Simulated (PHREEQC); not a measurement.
0.5 mol of Matlockite (PbClF) is brought to equilibrium with 1 kg of water, at 20 °C under several pressures of CO2. O2 is buffered at 0.21 atm. Solids allowed: Matlockite, PbF2, Litharge, Cerrusite, Hydrocerrusite, Cotunnite, Laurionite. Others were left out.

Computed with PHREEQC (ion-association model, wateq4f.dat).

| log pCO2 (atm) | pH | dissolved Pb (mol/kgw) | dissolved Cl (mol/kgw) | dissolved F (mol/kgw) | CO2 (mol/kgw) |
|---|---|---|---|---|---|
| -5 | 5.60 | 0.000757 | 0.000757 | 0.000757 | 3.92e-7 |
| -4.5 | 5.59 | 0.000757 | 0.000757 | 0.000757 | 1.24e-6 |
| -4 | ? | 0.000757 | 0.000757 | 0.000757 | 3.92e-6 |
| -3.5 | 5.48 | 0.000757 | 0.000757 | 0.000757 | 1.24e-5 |
| -3 | 5.35 | 0.000758 | 0.000758 | 0.000758 | 3.92e-5 |
| -2.5 | 5.16 | 0.000759 | 0.000759 | 0.000759 | 0.000124 |
| -2 | ? | 0.000761 | 0.000761 | 0.000761 | 0.000392 |
| -1.5 | 4.69 | 0.000766 | 0.000766 | 0.000766 | 0.00124 |
| -1 | 4.45 | 0.000775 | 0.000775 | 0.000775 | 0.00392 |
| -0.5 | ? | 0.000790 | 0.000790 | 0.000790 | 0.0124 |
| 0 | 3.95 | 0.000817 | 0.000817 | 0.000817 | 0.0392 |

**Question.** Complete the blanks.

**Answer.** 
- -4, pH: 5.56
- -2, pH: 4.93
- -0.5, pH: 4.20

Complexes and solids missing from the database can't appear.
